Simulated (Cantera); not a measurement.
An isothermal, constant-pressure homogeneous reactor starts with CH₂O : O₂ : N₂ = 0.02 : 0.041 : 1 (molar parts), equivalence ratio 0.49, at 1475 K and 1.18 atm.

Model: GRI-Mech 3.0 (53 species, 325 reactions), integrated in Cantera. The temperature is held fixed by assumption; the heat of reaction is taken as removed at once.

One state of this run: x CH₂O = <1e-12; x O₂ = 0.0198; x H₂O₂ = 6.02e-9; x HCO = <1e-12; x CH₂ = <1e-12; x H = 2.56e-7; x NO = 5.35e-6. x: mole fraction; the columns are a selection and need not sum to one.

### Question
Which value of t (s) does it belong to?
(A) 0.0173
(B) 1.00
(C) 0.259
(D) 0.00116

### Answer
A, 0.0173
